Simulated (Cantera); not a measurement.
Premixed flame

A freely propagating, adiabatic, planar premixed flame of C2H6 : O2 : N2 = 1 : 4.43 : 16.7 (molar parts), unburnt at 548 K and 97.5 Torr; multicomponent transport, grid criteria slope 0.08 and curve 0.16, no radiation.

Cantera simulation using GRI-Mech 3.0 (53 species, 325 reactions); the numbers are that mechanism's predictions, not measurements. Burning velocities carry a grid error of a few per cent, more on coarse grids.

```json
[
 {"z (mm)": "-6.29", "T (K)": "548", "u (m/s)": "1.31", "x C2H6": "0.0452", "x O2": "0.200", "x O": "<1e-8", "x CH2CO": "<1e-8", "x C2H4": "1.51e-7", "x HCN": "<1e-8"},
 {"z (mm)": "-4.19", "T (K)": "549", "u (m/s)": "1.31", "x C2H6": "0.0451", "x O2": "0.200", "x O": "<1e-8", "x CH2CO": "3.85e-8", "x C2H4": "3.22e-6", "x HCN": "<1e-8"},
 {"z (mm)": "-3.15", "T (K)": "554", "u (m/s)": "1.33", "x C2H6": "0.0450", "x O2": "0.199", "x O": "<1e-8", "x CH2CO": "3.06e-7", "x C2H4": "2.09e-5", "x HCN": "<1e-8"},
 {"z (mm)": "-2.10", "T (K)": "591", "u (m/s)": "1.42", "x C2H6": "0.0442", "x O2": "0.195", "x O": "3.70e-8", "x CH2CO": "4.64e-6", "x C2H4": "0.000216", "x HCN": "1.12e-8"},
 {"z (mm)": "-1.05", "T (K)": "887", "u (m/s)": "2.18", "x C2H6": "0.0344", "x O2": "0.169", "x O": "2.76e-6", "x CH2CO": "0.000117", "x C2H4": "0.00215", "x HCN": "1.70e-7"},
 {"z (mm)": "-0.524", "T (K)": "1248", "u (m/s)": "3.12", "x C2H6": "0.0167", "x O2": "0.135", "x O": "5.85e-5", "x CH2CO": "0.000421", "x C2H4": "0.00374", "x HCN": "5.04e-7"},
 {"z (mm)": "0", "T (K)": "1601", "u (m/s)": "4.07", "x C2H6": "0.00159", "x O2": "0.0939", "x O": "0.00112", "x CH2CO": "0.000601", "x C2H4": "0.00205", "x HCN": "1.05e-6"},
 {"z (mm)": "0.524", "T (K)": "1728", "u (m/s)": "4.41", "x C2H6": "1.20e-5", "x O2": "0.0700", "x O": "0.00519", "x CH2CO": "0.000163", "x C2H4": "0.000155", "x HCN": "8.60e-7"},
 {"z (mm)": "1.05", "T (K)": "1754", "u (m/s)": "4.47", "x C2H6": "1.89e-8", "x O2": "0.0604", "x O": "0.00785", "x CH2CO": "1.25e-5", "x C2H4": "3.78e-6", "x HCN": "3.68e-7"},
 {"z (mm)": "2.10", "T (K)": "1778", "u (m/s)": "4.51", "x C2H6": "<1e-8", "x O2": "0.0542", "x O": "0.00920", "x CH2CO": "4.97e-8", "x C2H4": "<1e-8", "x HCN": "4.90e-8"},
 {"z (mm)": "4.19", "T (K)": "1809", "u (m/s)": "4.57", "x C2H6": "<1e-8", "x O2": "0.0510", "x O": "0.00931", "x CH2CO": "<1e-8", "x C2H4": "<1e-8", "x HCN": "<1e-8"},
 {"z (mm)": "8.39", "T (K)": "1849", "u (m/s)": "4.65", "x C2H6": "<1e-8", "x O2": "0.0496", "x O": "0.00854", "x CH2CO": "<1e-8", "x C2H4": "<1e-8", "x HCN": "<1e-8"},
 {"z (mm)": "16.8", "T (K)": "1907", "u (m/s)": "4.78", "x C2H6": "<1e-8", "x O2": "0.0483", "x O": "0.00714", "x CH2CO": "<1e-8", "x C2H4": "<1e-8", "x HCN": "<1e-8"}
]
```
x: mole fraction of selected species; z is measured from the peak of heat release.

laminar burning velocity: 131 cm/s
thermal thickness: 2.10 mm
peak x(O): 0.00939
peak x(CH2CO): 0.000633
peak x(C2H4): 0.00380
peak x(HCN): 1.10e-6
